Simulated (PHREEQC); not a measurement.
Part of a PHREEQC output (ion-association model, wateq4f.dat) (species under 1e-09 mol/kgw left out):

```
Initial solution 1.

-----------------------------Solution composition------------------------------

	Elements           Molality       Moles

	N(5)              9.760e-02   9.760e-02
	Pb                4.800e-02   4.800e-02

----------------------------Description of solution----------------------------

                                       pH  =   2.882      Charge balance
                                       pe  =   4.000
                        Activity of water  =   0.998
                 Ionic strength (mol/kgw)  =   1.172e-01
                       Mass of water (kg)  =   1.000e+00
                 Total alkalinity (eq/kg)  =  -1.600e-03
                       Temperature (°C)  =  25.00
                  Electrical balance (eq)  =   2.683e-13
 Percent error, 100*(Cat-|An|)/(Cat+|An|)  =   0.00
                               Iterations  =   8
                                  Total H  = 1.110140e+02
                                  Total O  = 5.579902e+01

----------------------------Distribution of species----------------------------

                                               Log       Log       Log    mole V
   Species          Molality    Activity  Molality  Activity     Gamma  cm³/mol

   H+              1.601e-03   1.311e-03    -2.796    -2.882    -0.087      0.00
   H2O             5.551e+01   9.977e-01     1.744    -0.001     0.000     18.07
N(5)          9.760e-02
   NO3-            8.338e-02   6.174e-02    -1.079    -1.209    -0.131     (0)
   PbNO3+          1.422e-02   1.098e-02    -1.847    -1.959    -0.112     (0)
Pb            4.800e-02
   Pb+2            3.378e-02   1.203e-02    -1.471    -1.920    -0.449     (0)
   PbNO3+          1.422e-02   1.098e-02    -1.847    -1.959    -0.112     (0)
   Pb2OH+3         4.909e-07   4.806e-08    -6.309    -7.318    -1.009     (0)
   PbOH+           2.311e-07   1.785e-07    -6.636    -6.748    -0.112     (0)

------------------------------Saturation indices-------------------------------

  Phase               SI** log IAP   log K(298 K,   1 atm)

  H2(g)           -13.76    -16.91   -3.15  H2
  H2O(g)           -1.51     -0.00    1.51  H2O
  Litharge         -8.88      3.84   12.72  PbO
  Massicot         -9.07      3.84   12.91  PbO
  Minium          -48.39     25.30   73.69  Pb3O4
  O2(g)           -55.66    -58.55   -2.89  O2
  Pb(OH)2          -4.31      3.84    8.15  Pb(OH)2
  Pb2O(OH)2       -18.51      7.69   26.20  PbO:Pb(OH)2
  Pb2O3           -39.59     21.45   61.04  Pb2O3
  PbMetal         -14.19     -9.92    4.27  Pb
  PbO:0.3H2O       -9.14      3.84   12.98  PbO:0.33H2O
  Plattnerite     -31.69     17.61   49.30  PbO2

**For a gas, SI = log10(fugacity). Fugacity = pressure * phi / 1 atm.
  For ideal gases, phi = 1.
```

### Question
What share of the Pb does its main species hold, and what mean charge does dissolved Pb carry?

### Answer
Pb+2 holds 70 % of the Pb; over all its species the charge per Pb is 1.70.

No solid was allowed to form. Species that the database lacks are ignored. Rows of some solids may be left out of the saturation table. The pe isn't typed and stays at its default of 4, so the indices of metals, sulfur and redox gases mean little.
